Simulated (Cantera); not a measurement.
# Adiabatic ignition

An adiabatic, constant-volume homogeneous reactor starts with C₂H₄ : O₂ : N₂ = 1 : 1.36 : 5.13 (molar parts), equivalence ratio 2.2, at 1050 K and 950000 Pa.

Cantera simulation using GRI-Mech 3.0 (53 species, 325 reactions); the numbers are that mechanism's predictions, not measurements. GRI-Mech 3.0 was tuned for natural gas; its chemistry of ethylene as a main component is partial and can be far from experiment.

```tsv
t (s)	T (K)	P (bar)	x C₂H₄	x O₂	x NO₂	x CH₂O	x C₂H	x H₂O₂	x H₂O
1.00e-6	1050	9.50	0.134	0.182	<1e-12	<1e-12	<1e-12	<1e-12	<1e-12
2.45e-6	1050	9.50	0.134	0.182	<1e-12	<1e-12	<1e-12	<1e-12	<1e-12
6.02e-6	1050	9.50	0.134	0.182	<1e-12	<1e-12	<1e-12	<1e-12	<1e-12
1.48e-5	1050	9.50	0.134	0.182	<1e-12	<1e-12	<1e-12	<1e-12	<1e-12
3.62e-5	1050	9.50	0.134	0.182	<1e-12	<1e-12	<1e-12	<1e-12	<1e-12
8.88e-5	1050	9.50	0.134	0.182	<1e-12	<1e-12	<1e-12	<1e-12	<1e-12
0.000218	1050	9.50	0.134	0.182	<1e-12	1.79e-12	<1e-12	<1e-12	1.34e-12
0.000534	1050	9.50	0.134	0.182	<1e-12	5.40e-12	<1e-12	<1e-12	4.08e-12
0.00131	1050	9.50	0.134	0.182	<1e-12	1.57e-11	<1e-12	<1e-12	1.20e-11
0.00321	1050	9.50	0.134	0.182	<1e-12	5.12e-11	<1e-12	<1e-12	4.01e-11
0.00788	1050	9.50	0.134	0.182	<1e-12	2.57e-10	<1e-12	<1e-12	2.10e-10
0.0193	1050	9.50	0.134	0.182	<1e-12	5.60e-9	<1e-12	1.72e-11	4.80e-9
0.0474	2778	30.7	<1e-12	2.47e-6	1.35e-9	3.82e-7	<1e-12	6.85e-9	0.0650
0.116	2778	30.7	<1e-12	2.47e-6	1.35e-9	3.82e-7	<1e-12	6.85e-9	0.0650
0.285	2778	30.7	<1e-12	2.47e-6	1.35e-9	3.82e-7	<1e-12	6.85e-9	0.0650
0.700	2778	30.7	<1e-12	2.47e-6	1.35e-9	3.82e-7	<1e-12	6.85e-9	0.0650
```
x: mole fraction; the columns are a selection and need not sum to one.

| Property | Result |
|---|---|
| time of steepest temperature rise | 29.0 ms |
| temperature at 0.700 s | 2778 K |
| equilibrium temperature | 2778 K |
| x(C₂H₄) at 0.700 s | <1e-12 (gas-phase equilibrium <1e-12) |
| x(O₂) at 0.700 s | 2.47e-6 (gas-phase equilibrium 2.47e-6) |
| x(NO₂) at 0.700 s | 1.35e-9 (gas-phase equilibrium 1.35e-9) |
